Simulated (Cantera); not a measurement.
Cantera with NASA thermochemical tables; ideal gases at 1 bar, condensed phases pure. Values are per mole of reaction as written; species without (g) are pure solids or liquids, kept so even where they would boil at 1 bar.

Question: Between 650 and 1700 K, where is each reaction favourable under standard conditions?
- 2 SrO + N(g) ⇌ 2 Sr + NO2(g)

Answer: 
- 2 SrO + N(g) ⇌ 2 Sr + NO2(g): ΔG° is 693 kJ at 650 K and 617 kJ at 1700 K; it stays positive (K < 1). ΔH° is 743 kJ and ΔS° 74 J/K at 1700 K.
